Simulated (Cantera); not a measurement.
Standard-state values (1 bar) from the NASA 1993 polynomials, evaluated with Cantera. Values are per mole of reaction as written; species without (g) are pure solids or liquids, kept so even where they would boil at 1 bar.

Task: Between 300 and 1473 K, where is each reaction favourable under standard conditions?
- Li2O + 2 HCl(g) ⇌ O(g) + H2(g) + 2 LiCl
- LiCl + HCl(g) + O(g) ⇌ Cl2(g) + LiOH
- Li + OH(g) ⇌ LiOH

Result: 
- Li2O + 2 HCl(g) ⇌ O(g) + H2(g) + 2 LiCl: ΔG° is 216 kJ at 300 K and 156 kJ at 1473 K; it stays positive (K < 1). ΔH° is 285 kJ and ΔS° 87 J/K at 1473 K.
- LiCl + HCl(g) + O(g) ⇌ Cl2(g) + LiOH: ΔG° is -191 kJ at 300 K and -30 kJ at 1473 K; it stays negative (K > 1). ΔH° is -228 kJ and ΔS° -134 J/K at 1473 K.
- Li + OH(g) ⇌ LiOH: ΔG° is -473 kJ at 300 K and -298 kJ at 1473 K; it stays negative (K > 1). ΔH° is -484 kJ and ΔS° -126 J/K at 1473 K.
